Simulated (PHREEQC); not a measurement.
PHREEQC input (ion-association model, phreeqc.dat):

```
SOLUTION 1
  temp 25
  units mol/kgw
  pH 7 charge
  F 0.096414
  Si 6.9e-05
  P 0.12
  Cl 0.016
END
```

Output (species under 1e-12 mol/kgw left out):

```
Initial solution 1.

-----------------------------Solution composition------------------------------

	Elements           Molality       Moles

	Cl                1.600e-02   1.600e-02
	F                 9.641e-02   9.641e-02
	P                 1.200e-01   1.200e-01
	Si                6.900e-05   6.900e-05

----------------------------Description of solution----------------------------

                                       pH  =   1.448      Charge balance
                                       pe  =   4.000
    Specific Conductance (µS/cm,  25°C)  = 14522
                        Density (g/cm³)  =   1.00442
                               Volume (L)  =   1.00981
                        Activity of water  =   0.995
                 Ionic strength (mol/kgw)  =   4.146e-02
                       Mass of water (kg)  =   1.000e+00
                 Total alkalinity (eq/kg)  =  -2.324e-01
                       Temperature (°C)  =  25.00
                  Electrical balance (eq)  =  -3.364e-17
 Percent error, 100*(Cat-|An|)/(Cat+|An|)  =  -0.00
                               Iterations  =  13
                                  Total H  = 1.114846e+02
                                  Total O  = 5.598622e+01

----------------------------Distribution of species----------------------------

                                               Log       Log       Log    mole V
   Species          Molality    Activity  Molality  Activity     Gamma  cm³/mol

   H+              4.139e-02   3.565e-02    -1.383    -1.448    -0.065      0.00
   H2O             5.551e+01   9.954e-01     1.744    -0.002     0.000     18.07
Cl            1.600e-02
   Cl-             1.600e-02   1.322e-02    -1.796    -1.879    -0.083     18.24
F             9.641e-02
   HF              9.238e-02   9.327e-02    -1.034    -1.030     0.004     12.50
   F-              2.117e-03   1.744e-03    -2.674    -2.758    -0.084     -1.15
   HF2-            7.504e-04   6.243e-04    -3.125    -3.205    -0.080     22.22
   SiF6-2          6.900e-05   3.369e-05    -4.161    -4.472    -0.311     43.22
P             1.200e-01
   H3PO4           9.762e-02   9.855e-02    -1.010    -1.006     0.004     47.41
   H2PO4-          2.238e-02   1.878e-02    -1.650    -1.726    -0.076     33.42
   HPO4-2          6.697e-08   3.270e-08    -7.174    -7.485    -0.311      7.36
Si            6.900e-05
   SiF6-2          6.900e-05   3.369e-05    -4.161    -4.472    -0.311     43.22

------------------------------Saturation indices-------------------------------

  Phase               SI** log IAP   log K(298 K,   1 atm)

  Chalcedony       -8.76    -12.31   -3.55  SiO2
  H2(g)           -10.94    -14.05   -3.10  H2
  H2O(g)           -1.50     -0.00    1.50  H2O
  O2(g)           -61.40    -64.29   -2.89  O2
  Quartz           -8.33    -12.31   -3.98  SiO2
  SiO2(a)          -9.60    -12.31   -2.71  SiO2

**For a gas, SI = log10(fugacity). Fugacity = pressure * phi / 1 atm.
  For ideal gases, phi = 1.
```

This is a speciation only: nothing precipitates in the calculation. Complexes and solids missing from the database can't appear. SiF6-2 is the database's only silicon fluoride. Rows of some solids may be left out of the saturation table. The pe isn't typed and stays at its default of 4, so the indices of metals, sulfur and redox gases mean little.
